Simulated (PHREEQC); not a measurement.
Brine

Dissolve 3 mol/kgw MgCl2, 0.04 mol/kgw MgSO4 and 1.6 mol/kgw LiCl at 25 °C. Closed to the air; pH follows from the charge balance.

Model: Pitzer model, pitzer.dat, run in PHREEQC.

**Question.** Give the saturation index SI = log(IAP/K) of Epsomite (MgSO4:7H2O), Kieserite (MgSO4:H2O), MgCl2_4H2O (MgCl2:4H2O), Hexahydrite (MgSO4:6H2O), before anything precipitates. Which could form?

**Answer.** Epsomite -1.25; Kieserite -1.48; MgCl2_4H2O -3.60; Hexahydrite -1.31. All of them are undersaturated.

A positive SI says that a solid can form, not how fast.
